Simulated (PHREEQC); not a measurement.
Na2CO3 is added in steps, without added water, to 1 kg of water holding 0.47 mmol/kgw H3AsO4, 0.21 mmol/kgw NaOH and 45 mmol/kgw CuSO4, at 25 °C. Oxygen alone is held at its pressure in air (log pO2 = -0.68). The system is closed to CO2. Only these solids could form: Cu(OH)2, Malachite, Brochantite, Antlerite, Cu3(AsO4)2:6w, Mirabilite, Chalcanthite, Nahcolite, Natron.

Base run: PHREEQC, ion-association model, wateq4f.dat. Each further column changes one thing. The table gives H2AsO4- (mol/kgw).

```tsv
Na2CO3 added (mol)	base	H3AsO4 from 0.00047 to 0.000235 mol/kgw	H3AsO4 from 0.00047 to 9.4e-05 mol/kgw	NaOH left out	no solid may form
0	0.000422	0.000159	9.27e-5	0.000456	0.000462
0.02063	0.000163	0.000163	9.32e-5	0.000163	0.000337
0.03438	0.000180	0.000180	9.30e-5	0.000180	0.000207
0.055	0.000339	0.000168	6.67e-5	0.000342	4.42e-5
0.07562	3.33e-6	1.55e-6	5.96e-7	3.44e-6	1.08e-5
0.08937	1.23e-6	5.94e-7	2.33e-7	1.25e-6	3.65e-6
0.11	6.55e-7	3.20e-7	1.26e-7	6.62e-7	1.02e-6
0.1306	4.60e-7	2.26e-7	8.92e-8	4.64e-7	5.59e-7
0.1444	3.89e-7	1.91e-7	7.55e-8	3.92e-7	4.34e-7
0.165	3.20e-7	1.57e-7	6.22e-8	3.22e-7	3.31e-7
0.1856	2.75e-7	1.35e-7	5.36e-8	2.77e-7	2.73e-7
0.1994	2.54e-7	1.25e-7	4.94e-8	2.55e-7	2.46e-7
0.22	2.29e-7	1.13e-7	4.46e-8	2.30e-7	2.17e-7
```

The database has no arsenate complexes of Cu. The database's constant for dissolved Cu(OH)2 is higher than later reviews accept. In at least one series the solution becomes supersaturated in solids that the run did not let form, among them Cu(OH)2, Malachite, Brochantite, Antlerite, Cu3(AsO4)2:6w.
